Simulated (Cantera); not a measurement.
Input (Python, Cantera):

```python
import numpy as np
import cantera as ct

gas = ct.Solution("gri30.yaml")
gas.TPX = 1700, 190000, {'C2H4': 1, 'O2': 4.76, 'N2': 17.9, 'H2': 0.11}
reactor = ct.IdealGasConstPressureReactor(gas, energy="on", clone=False)
net = ct.ReactorNet([reactor])
net.rtol, net.atol = 1e-08, 1e-16
show = ['C2H4', 'O2', 'NO', 'N2O', 'OH', 'CH2CO']
times = np.geomspace(9e-06, 0.3, 15)

steps = ct.SolutionArray(gas, extra=["t"])
rows = []
print(f"{'t/s':>10s}{'T/K':>9s}{'P/Pa':>11s}" + "".join(f"{s:>11s}" for s in show))
for t in times:
    while net.time < t:
        t_next = net.step()
        steps.append(gas.state, t=t_next)
    rows.append([np.interp(t, steps.t, y) for y in (steps.T, steps.P, *steps(*show).X.T)])
    print(f"{t:10.3e}{rows[-1][0]:9.1f}{rows[-1][1]:11.4g}" + "".join(f"{x:11.3e}" for x in rows[-1][2:]))
rate = np.gradient(steps.T, steps.t)
print("integrator steps:", len(steps.t))
if steps.T.max() > steps.T[0] + 200:
    print(f"time of steepest temperature rise: {steps.t[rate.argmax()]:.4e} s")
gas.TPX = 1700, 190000, {'C2H4': 1, 'O2': 4.76, 'N2': 17.9, 'H2': 0.11}
gas.equilibrate("HP")
print(f"equilibrium (HP): T = {gas.T:.1f} K  " + "  ".join(f"{s} {gas[s].X[0]:.3e}" for s in show))
```

Output:

```
       t/s      T/K       P/Pa       C2H4         O2         NO        N2O         OH      CH2CO
 9.000e-06   1985.4    1.9e+05  9.955e-03  1.533e-01  3.428e-07  4.911e-08  4.038e-03  6.792e-03
 1.894e-05   2409.7    1.9e+05  1.936e-22  7.856e-02  5.850e-05  4.654e-07  1.996e-02  8.350e-16
 3.984e-05   2541.7    1.9e+05  4.223e-25  7.618e-02  2.555e-04  5.744e-07  2.032e-02  2.751e-18
 8.384e-05   2678.5    1.9e+05  2.597e-25  7.520e-02  8.275e-04  8.481e-07  1.919e-02  2.460e-18
 1.764e-04   2761.2    1.9e+05  2.004e-25  7.376e-02  2.233e-03  1.147e-06  1.783e-02  2.042e-18
 3.712e-04   2772.1    1.9e+05  1.914e-25  7.230e-02  5.022e-03  1.218e-06  1.738e-02  1.939e-18
 7.809e-04   2767.1    1.9e+05  1.884e-25  7.020e-02  9.607e-03  1.254e-06  1.704e-02  1.895e-18
 1.643e-03   2761.1    1.9e+05  1.849e-25  6.773e-02  1.498e-02  1.323e-06  1.665e-02  1.843e-18
 3.457e-03   2757.5    1.9e+05  1.829e-25  6.627e-02  1.816e-02  1.376e-06  1.641e-02  1.811e-18
 7.275e-03   2756.9    1.9e+05  1.825e-25  6.603e-02  1.870e-02  1.386e-06  1.638e-02  1.806e-18
 1.531e-02   2756.9    1.9e+05  1.825e-25  6.602e-02  1.871e-02  1.386e-06  1.637e-02  1.806e-18
 3.221e-02   2756.9    1.9e+05  1.825e-25  6.602e-02  1.871e-02  1.386e-06  1.637e-02  1.806e-18
 6.776e-02   2756.9    1.9e+05  1.825e-25  6.602e-02  1.871e-02  1.386e-06  1.637e-02  1.806e-18
 1.426e-01   2756.9    1.9e+05  1.825e-25  6.602e-02  1.871e-02  1.386e-06  1.637e-02  1.806e-18
 3.000e-01   2756.9    1.9e+05  1.825e-25  6.602e-02  1.871e-02  1.386e-06  1.637e-02  1.806e-18
integrator steps: 1563
time of steepest temperature rise: 9.6808e-06 s
equilibrium (HP): T = 2756.9 K  C2H4 2.178e-25  O2 6.602e-02  NO 1.871e-02  N2O 1.386e-06  OH 1.637e-02  CH2CO 2.076e-18
```

Cantera simulation using GRI-Mech 3.0 (53 species, 325 reactions); the numbers are that mechanism's predictions, not measurements. GRI-Mech 3.0 was tuned for natural gas; its chemistry of ethylene as a main component is partial and can be far from experiment.
